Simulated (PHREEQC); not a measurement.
PHREEQC input (ion-association model, phreeqc.dat):

```
SOLUTION 1
  temp 25
  units mmol/kgw
  pH 7 charge
  N(-3) 13.9
  B 0.086
  P 3.2
END
```

Output (species under 1e-08 mol/kgw left out):

```
Initial solution 1.

-----------------------------Solution composition------------------------------

	Elements           Molality       Moles

	B                 8.600e-05   8.600e-05
	N(-3)             1.390e-02   1.390e-02
	P                 3.200e-03   3.200e-03

----------------------------Description of solution----------------------------

                                       pH  =   9.352      Charge balance
                                       pe  =   4.000
    Specific Conductance (µS/cm,  25°C)  = 740
                        Density (g/cm³)  =   0.99728
                               Volume (L)  =   1.00329
                        Activity of water  =   1.000
                 Ionic strength (mol/kgw)  =   9.659e-03
                       Mass of water (kg)  =   1.000e+00
                 Total alkalinity (eq/kg)  =   1.070e-02
                       Temperature (°C)  =  25.00
                  Electrical balance (eq)  =  -2.193e-13
 Percent error, 100*(Cat-|An|)/(Cat+|An|)  =  -0.00
                               Iterations  =   7
                                  Total H  = 1.110640e+02
                                  Total O  = 5.551930e+01

----------------------------Distribution of species----------------------------

                                               Log       Log       Log    mole V
   Species          Molality    Activity  Molality  Activity     Gamma  cm³/mol

   OH-             2.526e-05   2.277e-05    -4.598    -4.643    -0.045     -4.04
   H2O             5.551e+01   9.997e-01     1.744    -0.000     0.000     18.07
B             8.600e-05
   H2BO3-          5.071e-05   4.581e-05    -4.295    -4.339    -0.044     (0)
   H3BO3           3.529e-05   3.537e-05    -4.452    -4.451     0.001     39.23
N(-3)         1.390e-02
   NH3             7.435e-03   7.452e-03    -2.129    -2.128     0.001     24.42
   NH4+            6.465e-03   5.810e-03    -2.189    -2.236    -0.046     18.02
P             3.200e-03
   HPO4-2          3.178e-03   2.135e-03    -2.498    -2.671    -0.173      6.96
   H2PO4-          1.686e-05   1.528e-05    -4.773    -4.816    -0.043     33.28
   PO4-3           5.437e-06   2.167e-06    -5.265    -5.664    -0.400    -22.68

------------------------------Saturation indices-------------------------------

  Phase               SI** log IAP   log K(298 K,   1 atm)

  H2(g)           -26.75    -29.85   -3.10  H2
  H2O(g)           -1.50     -0.00    1.50  H2O
  NH3(g)           -3.92     -2.13    1.80  NH3
  O2(g)           -29.78    -32.67   -2.89  O2

**For a gas, SI = log10(fugacity). Fugacity = pressure * phi / 1 atm.
  For ideal gases, phi = 1.
```

No solid was allowed to form. Rows of some solids may be left out of the saturation table. The pe isn't typed and stays at its default of 4, so the indices of metals, sulfur and redox gases mean little.
